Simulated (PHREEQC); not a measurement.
## Acid mine or pickling water: an equilibrium model

Synthetic water in mg/L, 25 °C, pH 2.6, pe 9.9:

| constituent | mg/L |
|---|---|
| Na | 1610 |
| K | 208 |
| Ca | 168 |
| Mg | 197 |
| Cl | 277 |
| S(6) as SO4 | 4920 |
| Si as SiO2 | 1.14 |
| Cu(2) | 4.94 |
| Sr | 11.8 |
| Zn | 9.81 |

Valence states are taken as typed.

All values are PHREEQC results (ion-association model, phreeqc.dat), not measurements.

This is a speciation only: nothing precipitates in the calculation.

### Question
Predict the ionic strength, specific conductance, density.

### Answer
ionic strength 0.132 mol/kgw; specific conductance 9050 µS/cm; density 1.004 g/cm³.

### Question
In which forms is S present?

### Answer
SO4-2 71 %, MgSO4 8.2 %, NaSO4- 8.0 %, HSO4- 7.7 %, CaSO4 3.5 %, KSO4- 0.8 % of the S.

The solution is supersaturated, for example in Celestite, so a real one may precipitate; this is no full list.
